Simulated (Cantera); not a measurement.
Charge: 1 mol CH3OH, 0.95 mol NH3, 17 mol H2, held at 2523 K and 133 Pa.

Equilibrium computed with Cantera from the NASA thermochemical tables; the gas is ideal and each condensed phase is pure. Candidate condensed phases: C, C6H6, C7H8, C8H18, H2O; 136 gas species. The numbers say what is thermodynamically allowed, not how fast it happens.

Base state: H 0.507, H2 0.443, CO 0.0341, N2 0.0162 (mole fractions); condensed: gas only.

Problem. What changes in the equilibrium state with this change: CH3OH replaced by n-butane?

Solution. 
| species | before | after |
|---|---|---|
| H | 0.507 | 0.516 |
| H2 | 0.443 | 0.459 |
| N2 | 0.0162 | 0.0115 |
| CO | 0.0341 | 0 |
| C2H2 (acetylene) | <1e-9 | 0.00547 |
| C3 | <1e-9 | 0.000531 |
| C2H | <1e-9 | 0.000463 |
| C2 | <1e-9 | 4.92e-5 |
| C(graphite), mol | 0 | 3.34 |
